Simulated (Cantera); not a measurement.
Input: 1 mol acetone, 2.4 mol NH3, at 14.0 bar.

Cantera equilibrium calculation (NASA polynomials, part measured and part estimated; ideal gas, pure solids and liquids). Candidate condensed phases: C, C6H6, C7H8, C8H18, H2O; 136 gas species. The feed counts by its element totals alone. Kinetics and transport are ignored. All values below are at 775 K.

Base state: CH4 0.472, N2 0.224, H2O 0.160, H2 0.128, CO2 0.0124, CO 0.00197, NH3 0.00118, C2H6 2.45e-5 (mole fractions); condensed: C(graphite).

Question: What changes in the equilibrium state with this change: NH3 from 2.4 to 0.11 mol?

Answer: 
```csv
species,before,after
CH4,0.472,0.464
H2O,0.160,0.327
H2,0.128,0.127
N2,0.224,0.0239
CO2,0.0124,0.0528
NH3,0.00118,0.000381
CO,0.00197,0.00407
"C(graphite), mol",0.399,1.81
```
